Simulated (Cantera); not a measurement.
Cantera run:

```python
import numpy as np
import cantera as ct

gas_names = """
    C CF CF2 CF3 CF4 C2 C2F2 C2F4 C3 C4 C5 F F2
""".split()
cond_names = """
    C(gr)
""".split()


# ... load() reads the species with a 1 bar reference pressure and builds the phases ...
atoms = {
    'c-C4F8': {'C': 4, 'F': 8},
}
top_T = {'C(gr)': 4500}  # K; cautious upper limits of use, not melting points


# ... equilibrate(T, P, feed) seeds the gas with the atoms and calls Mixture.equilibrate('TP', solver="vcs", rtol=1e-11, max_steps=5000) ...
results = []
feed = {'c-C4F8': 1}  # mol
T = 3100  # K
P = 85000  # Pa
mix = equilibrate(T, P, feed)
results.append((T, P, feed, dict(zip(mix.species_names, mix.species_moles))))
x = sorted(zip(gas.X, gas.species_names), reverse=True)
print(f"T = {T:g} K  P = {P:g} Pa  gas = {mix.phase_moles(0):.4g} mol")
print("   x: " + "  ".join(f"{s} {v:.3e}" for v, s in x if v > 1e-05))
print("   condensed (mol): " + ("  ".join(f"{mix.phase(i).name} {mix.phase_moles(i):.4g}"
      for i in range(1, mix.n_phases) if mix.phase_moles(i) > 1e-12) or "none"))
```

Result:

```
T = 3100 K  P = 85000 Pa  gas = 5.03 mol
   x: CF2 5.094e-01  F 3.997e-01  CF 5.649e-02  CF4 1.656e-02  CF3 1.617e-02  C3 1.028e-03  C2F2 3.762e-04  C 1.497e-04  C2 1.065e-04  C2F4 3.562e-05  C5 2.523e-05  F2 1.679e-05
   condensed (mol): C(gr) 0.9671
```

Cantera equilibrium calculation (NASA polynomials, part measured and part estimated; ideal gas, pure solids and liquids). The feed counts by its element totals alone. The tables' values for C2F4 are old estimates; treat these amounts as uncertain. Gases not in the tables: C2F6 and larger saturated fluorocarbons.
